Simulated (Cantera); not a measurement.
A closed system holds: 1 mol SiH2Cl2, a varied amount of CH4, 51 mol H2, at 0.00133 bar.

Method: chemical equilibrium by Gibbs-energy minimisation in Cantera with the NASA 1993 tables (ideal gas, pure condensed phases). Candidate condensed phases: C, C6H6, C7H8, C8H18, Si, SiC; 109 gas species. The tables' values for SiCl3 are old estimates. Rates play no part.

Stable condensed phases, one row left out:

```
T in K \ n(CH4) in mol
         0.025 0.033 0.045 0.061 0.082  0.11  0.15   0.2  0.27  0.37
   2425      A     A     A     A     A     A     A     A     A     A
   2375      A     A     A     A     A     A     A     A     A     A
   2325      A     A     A     A     A     A     A     A     A     A
   2275      A     A     A     A     A     A     A     A     A     A
   2225      A     A     A     A     A     A     A     A     A     A
   2175      A     A     A     A     A     A     A     A     A     A
   2125      A     A     A     A     A     A     A     B     B     B
   2025      A     B     B     B     B     B     B     B     B     B
```

A: gas only; B: SiC.

### Question
Give the row for 2075 K.

### Answer
0.025: gas only; 0.033: gas only; 0.045: gas only; 0.061: SiC; 0.082: SiC; 0.11: SiC; 0.15: SiC; 0.2: SiC; 0.27: SiC; 0.37: SiC.
